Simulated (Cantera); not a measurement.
A closed system holds: 1 mol Si, 25 mol HBr, 0.2 mol N2, held at 1025 °C and 51.8 Torr.

Equilibrium computed with Cantera from the NASA thermochemical tables; the gas is ideal and each condensed phase is pure. Candidate condensed phases: Br2, Si, Si3N4; 28 gas species. The tables' values for SiBr3 are old estimates; treat these amounts as uncertain. The numbers say what is thermodynamically allowed, not how fast it happens.

Base state: HBr 0.864, H2 0.0832, SiBr4 0.0401, N2 0.00825, Br 0.00297, SiBr3 0.000610, SiBr2 0.000389, SiHBr3 0.000106 (mole fractions); condensed: gas only.

What changes in the equilibrium state with this change: temperature from 1025 °C to 1102 °C?


| species | before | after |
|---|---|---|
| HBr | 0.864 | 0.861 |
| H2 | 0.0832 | 0.0832 |
| SiBr4 | 0.0401 | 0.0380 |
| Br | 0.00297 | 0.00655 |
| SiBr2 | 0.000389 | 0.00154 |
| SiBr3 | 0.000610 | 0.00139 |
| Br2 | 8.07e-5 | 0.000141 |

What changes in the equilibrium state with this change: HBr from 25 to 13 mol?


```json
[
 {"species": "HBr", "before": "0.864", "after": "0.739"},
 {"species": "H2", "before": "0.0832", "after": "0.161"},
 {"species": "SiBr4", "before": "0.0401", "after": "0.0773"},
 {"species": "N2", "before": "0.00825", "after": "0.0163"},
 {"species": "SiBr2", "before": "0.000389", "after": "0.00198"},
 {"species": "SiHBr3", "before": "0.000106", "after": "0.000463"},
 {"species": "SiBr3", "before": "0.000610", "after": "0.00191"},
 {"species": "Br2", "before": "8.07e-5", "after": "3.06e-5"},
 {"species": "Br", "before": "0.00297", "after": "0.00183"}
]
```

What changes in the equilibrium state with this change: HBr from 25 to 3.6 mol?


| species | before | after |
|---|---|---|
| H2 | 0.0832 | 0.404 |
| HBr | 0.864 | 0.366 |
| SiBr4 | 0.0401 | 0.167 |
| SiBr2 | 0.000389 | 0.0440 |
| SiBr3 | 0.000610 | 0.0132 |
| SiH2Br2 | 1.35e-7 | 7.40e-5 |
| SiHBr3 | 0.000106 | 0.00509 |
| Br2 | 8.07e-5 | 2.97e-6 |
| N2 | 0.00825 | 0.000375 |
| Si3N4(s), mol | 0 | 0.0994 |
N2 is the only nitrogen source here; it is nearly inert below about 1500 K, so the nitride shown seldom forms there in practice.
